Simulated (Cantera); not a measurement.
Predominance diagram of Ba at 1300 K against the partial pressures of O2 and F2 (log10, bar). Cantera with NASA thermochemical tables; ideal gases at 1 bar, condensed phases pure. Candidates: Ba(l), BaF2(s), BaO(s). Only these pure phases compete in this equilibrium. Not in the tables: the peroxide, oxide halides.

```
log p(F2) \ log p(O2)
        columns: -17, -16.2, -15.4, -14.7, -13.9, -13.1, -12.3, -11.5, -10.7, -10, -9.2, -8.4, -7.6, -6.8, -6, -5.3, -4.5, -3.7, -2.9, -2.1, -1.3, -0.6, 0.2, 1
      0  A A A A A A A A A A A A A A A A A A A A A A A A
   -2.9  A A A A A A A A A A A A A A A A A A A A A A A A
   -5.8  A A A A A A A A A A A A A A A A A A A A A A A A
   -8.8  A A A A A A A A A A A A A A A A A A A A A A A A
  -11.7  A A A A A A A A A A A A A A A A A A A A A A A A
  -14.6  A A A A A A A A A A A A A A A A A A A A A A A A
  -17.5  A A A A A A A A A A A A A A A A A A A A A A A A
  -20.4  A A A A A A A A A A A A A A A A A A A A A A A A
  -23.3  A A A A A A A A A A A A A A A A A A A A A B B B
  -26.2  A A A A A A A A A A A A A A B B B B B B B B B B
  -29.2  A A A A A A B B B B B B B B B B B B B B B B B B
  -32.1  B B B B B B B B B B B B B B B B B B B B B B B B
    -35  B B B B B B B B B B B B B B B B B B B B B B B B
```

A: BaF2(s); B: BaO(s).
